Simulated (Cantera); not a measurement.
Mixture: C₂H₄ : O₂ : N₂ = 1 : 3 : 11.3 (molar parts), at 7500 Torr, adiabatic and at constant volume. Ignition delay is the time to a rise of 400 K.

Computed with Cantera and GRI-Mech 3.0 (53 species, 325 reactions). GRI-Mech 3.0 was tuned for natural gas; its chemistry of ethylene as a main component is partial and can be far from experiment.

Problem. What does this change do: C2H4 1 to 2.5 parts?

Solution. 
| quantity | before | after |
|---|---|---|
| delay at 1073 K | 19.3 ms | 17.2 ms |
| delay at 1123 K | 6.33 ms | 5.81 ms |
| delay at 1173 K | 1.86 ms | 1.79 ms |
| delay at 1223 K | 0.536 ms | 0.518 ms |
| delay at 1273 K | 0.171 ms | 0.157 ms |
| delay at 1323 K | 59.9 µs | 54.5 µs |
| apparent activation energy between 1223 and 1323 K | 290 kJ/mol | 300 kJ/mol |

Problem. What does this change do: pressure from 7500 Torr to 15000 Torr?

Solution. 
```
quantity                                                before       after
--------------------------------------------------  ----------  ----------
delay at 1073 K                                        19.3 ms     12.6 ms
delay at 1123 K                                        6.33 ms     5.11 ms
delay at 1173 K                                        1.86 ms     1.86 ms
delay at 1223 K                                       0.536 ms    0.630 ms
delay at 1273 K                                       0.171 ms    0.213 ms
delay at 1323 K                                        59.9 µs     76.7 µs
apparent activation energy between 1223 and 1323 K  290 kJ/mol  280 kJ/mol
```
The pressure lies above the range GRI-Mech 3.0 was tuned for (to about 10 atm).
